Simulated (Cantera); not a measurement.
Cantera run:

```python
import numpy as np
import cantera as ct

gas_names = """
    C CN CO CO2 C2 CCN CNC C2N2 C2O C3 C3O2 C4 C4N2 C5 N NCO NO NO2 NO3 N2 N2O O O2 O3 Si SiC SiC2 SiN
    SiO SiO2 Si2 Si2C Si2N Si3
""".split()
cond_names = """
    C(gr) Si(cr) Si(L) SiC(b) SiO2(Lqz) SiO2(hqz) SiO2(L) Si2N2O(s) Si3N4(a)
""".split()


# ... load() reads the species with a 1 bar reference pressure and builds the phases ...
atoms = {
    'SiC': {'Si': 1, 'C': 1},
    'CO2': {'C': 1, 'O': 2},
    'N2': {'N': 2},
}
top_T = {'C(gr)': 4500, 'SiC(b)': 3050, 'Si2N2O(s)': 2100, 'Si3N4(a)': 2400}  # K; cautious upper limits of use, not melting points


# ... equilibrate(T, P, feed) seeds the gas with the atoms and calls Mixture.equilibrate('TP', solver="vcs", rtol=1e-11, max_steps=5000) ...
results = []
feed = {'SiC': 1, 'CO2': 0.019, 'N2': 200}  # mol
P = 13332.2  # Pa
for T in [975, 1050, 1125, 1200, 1275, 1350, 1425, 1500]:
    mix = equilibrate(T, P, feed)
    results.append((T, P, feed, dict(zip(mix.species_names, mix.species_moles))))

top = {s: max(r[3][s] / sum(r[3][g] for g in gas_names) for r in results) for s in gas_names}
cols = sorted((s for s in top if top[s] > 1e-06), key=lambda s: -top[s])[:5]
seen = [c for c in cond_names if any(r[3].get(c, 0) > 1e-12 for r in results)]
print("log10 of partial pressures in bar; condensed amounts in mol")
print(f"{'T/K':>10s}" + "".join(f"{s[:9]:>10s}" for s in cols + seen))
for T, P, feed, n in results:
    ng = sum(n[g] for g in gas_names)
    print(f"{T:10.4g}" + "".join(f"{np.log10(max(n[s] / ng * P / 1e5, 1e-99)):10.3f}" for s in cols)
          + "".join(f"{n.get(c, 0):10.4g}" for c in seen))
```

Result:

```
log10 of partial pressures in bar; condensed amounts in mol
       T/K        N2        CO     C(gr) Si2N2O(s)  Si3N4(a)
       975    -0.875   -10.521     1.019     0.038     0.308
      1050    -0.875    -9.253     1.019     0.038     0.308
      1125    -0.875    -8.156     1.019   0.03799     0.308
      1200    -0.875    -7.199     1.019   0.03791    0.3081
      1275    -0.875    -6.357     1.018   0.03734    0.3084
      1350    -0.875    -5.609     1.015   0.03432    0.3105
      1425    -0.875    -4.942     1.002   0.02091    0.3194
      1500    -0.875    -4.596     0.981         0    0.3333
```

Cantera equilibrium calculation (NASA polynomials, part measured and part estimated; ideal gas, pure solids and liquids). N2 is the only nitrogen source here; it is nearly inert below about 1500 K, so the nitride shown seldom forms there in practice. Mutual solubility and eutectic melting of coexisting phases are not modelled.
